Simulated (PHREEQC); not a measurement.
Synthetic water in mg/kgw, 60 °C, pH 2.81, pe 11.9: Na 2290; K 109; Ca 244; Mg 291; Cl 178; S(6) as SO4 9180; Si as SiO2 3.41; Cu(2) 11; Li 0.388; Al 644; Pb 51; Ba 2.75.

Valence states are taken as typed.

Computed with PHREEQC (ion-association model, phreeqc.dat).

Task: The ionic strength comes out as 0.176 mol/kgw. What activity coefficients do Cl-, AlSO4+, CuCl+, LiSO4-, Ba+2 get?

Result: Cl- 0.71, AlSO4+ 0.72, CuCl+ 0.71, LiSO4- 0.73, Ba+2 0.28.

Precipitation was switched off in this run. Saturation is exceeded, for instance for Barite, Anglesite; the values hold only as long as no solid forms. Species that the database lacks are ignored. Away from 25 °C the constants follow the database's enthalpies or fits; those with neither stay at their 25 °C values.
